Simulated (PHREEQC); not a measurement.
Part of a PHREEQC output (ion-association model, wateq4f.dat) (species under 1e-09 mol/kgw left out):

```
Initial solution 1.

-----------------------------Solution composition------------------------------

	Elements           Molality       Moles

	Cl                5.801e-01   5.801e-01
	K                 7.400e-05   7.400e-05
	Mn(2)             1.000e-03   1.000e-03
	Ni                2.900e-01   2.900e-01
	S(6)              1.000e-03   1.000e-03

----------------------------Description of solution----------------------------

                                       pH  =   5.542      Charge balance
                                       pe  =   4.000
                        Activity of water  =   0.987
                 Ionic strength (mol/kgw)  =   6.458e-01
                       Mass of water (kg)  =   1.000e+00
                 Total alkalinity (eq/kg)  =  -6.736e-17
                       Temperature (°C)  =  25.00
                  Electrical balance (eq)  =  -3.000e-16
 Percent error, 100*(Cat-|An|)/(Cat+|An|)  =  -0.00
                               Iterations  =   7
                                  Total H  = 1.110124e+02
                                  Total O  = 5.551022e+01

----------------------------Distribution of species----------------------------

                                               Log       Log       Log    mole V
   Species          Molality    Activity  Molality  Activity     Gamma  cm³/mol

   H+              3.799e-06   2.873e-06    -5.420    -5.542    -0.121      0.00
   OH-             5.620e-09   3.441e-09    -8.250    -8.463    -0.213     (0)
   H2O             5.551e+01   9.874e-01     1.744    -0.005     0.000     18.07
Cl            5.801e-01
   Cl-             4.487e-01   2.809e-01    -0.348    -0.551    -0.203     (0)
   NiCl+           5.679e-02   4.225e-02    -1.246    -1.374    -0.128     (0)
   NiCl2           3.714e-02   4.309e-02    -1.430    -1.366     0.065     (0)
   MnCl+           2.783e-04   1.853e-04    -3.555    -3.732    -0.177     (0)
   MnCl2           1.958e-05   2.272e-05    -4.708    -4.644     0.065     (0)
   MnCl3-          2.641e-06   1.758e-06    -5.578    -5.755    -0.177     (0)
K             7.400e-05
   K+              7.397e-05   4.631e-05    -4.131    -4.334    -0.203     (0)
   KSO4-           3.100e-08   2.101e-08    -7.509    -7.678    -0.169     (0)
Mn(2)         1.000e-03
   Mn+2            6.979e-04   1.619e-04    -3.156    -3.791    -0.635     (0)
   MnCl+           2.783e-04   1.853e-04    -3.555    -3.732    -0.177     (0)
   MnCl2           1.958e-05   2.272e-05    -4.708    -4.644     0.065     (0)
   MnCl3-          2.641e-06   1.758e-06    -5.578    -5.755    -0.177     (0)
   MnSO4           1.602e-06   1.859e-06    -5.795    -5.731     0.065     (0)
   MnOH+           2.148e-09   1.430e-09    -8.668    -8.845    -0.177     (0)
Ni            2.900e-01
   Ni+2            1.954e-01   5.987e-02    -0.709    -1.223    -0.514     (0)
   NiCl+           5.679e-02   4.225e-02    -1.246    -1.374    -0.128     (0)
   NiCl2           3.714e-02   4.309e-02    -1.430    -1.366     0.065     (0)
   NiSO4           6.496e-04   7.537e-04    -3.187    -3.123     0.065     (0)
   NiOH+           3.818e-06   2.841e-06    -5.418    -5.547    -0.128     (0)
   Ni(SO4)2-2      8.529e-09   2.613e-09    -8.069    -8.583    -0.514     (0)
S(6)          1.000e-03
   NiSO4           6.496e-04   7.537e-04    -3.187    -3.123     0.065     (0)
   SO4-2           3.487e-04   6.456e-05    -3.457    -4.190    -0.733     (0)
   MnSO4           1.602e-06   1.859e-06    -5.795    -5.731     0.065     (0)
   KSO4-           3.100e-08   2.101e-08    -7.509    -7.678    -0.169     (0)
   HSO4-           2.776e-08   1.803e-08    -7.557    -7.744    -0.187     (0)
   Ni(SO4)2-2      8.529e-09   2.613e-09    -8.069    -8.583    -0.514     (0)

------------------------------Saturation indices-------------------------------

  Phase               SI** log IAP   log K(298 K,   1 atm)

  Birnessite      -17.24     26.37   43.60  MnO2
  Bunsenite        -2.59      9.86   12.45  NiO
  H2(g)           -19.08    -22.23   -3.15  H2
  H2O(g)           -1.52     -0.01    1.51  H2O
  Hausmannite     -20.09     40.94   61.03  Mn3O4
  Manganite        -8.52     16.82   25.34  MnOOH
  MnCl2:4H2O       -7.63     -4.92    2.71  MnCl2:4H2O
  MnSO4           -10.65     -7.98    2.67  MnSO4
  Morenosite       -3.09     -5.45   -2.36  NiSO4:7H2O
  Ni(OH)2          -0.95      9.85   10.80  Ni(OH)2
  Ni4(OH)6SO4      -7.86     24.14   32.00  Ni4(OH)6SO4
  Nsutite         -16.20     26.37   42.56  MnO2
  O2(g)           -45.03    -47.92   -2.89  O2
  Pyrochroite      -7.92      7.28   15.20  Mn(OH)2
  Pyrolusite      -15.01     26.37   41.38  MnO2
  Retgersite       -3.41     -5.45   -2.04  NiSO4:6H2O

**For a gas, SI = log10(fugacity). Fugacity = pressure * phi / 1 atm.
  For ideal gases, phi = 1.
```

**Question.** What share of the Ni does its main species hold, and what mean charge does dissolved Ni carry?

**Answer.** Ni+2 holds 67 % of the Ni; over all its species the charge per Ni is 1.54.

Precipitation was switched off in this run. Species that the database lacks are ignored. Rows of some solids may be left out of the saturation table. The pe isn't typed and stays at its default of 4, so the indices of metals, sulfur and redox gases mean little.
